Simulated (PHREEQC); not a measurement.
Consider water at 60 °C with 0.0022 mol H2S, 0.04 mol NaCl and 5.5e-05 mol ZnCl2 per kg of water. Closed to the air; pH follows from the charge balance.

All values are PHREEQC results (ion-association model, phreeqc.dat), not measurements.

Q: Give the saturation index SI = log(IAP/K) of Sphalerite (ZnS), Halite (NaCl), before anything precipitates. Which could form?

A: Sphalerite +1.09; Halite -4.56. Supersaturated: Sphalerite. (pH 4.00.)

Constants without temperature data keep their 25 °C values here.

A positive SI says that a solid can form, not how fast.
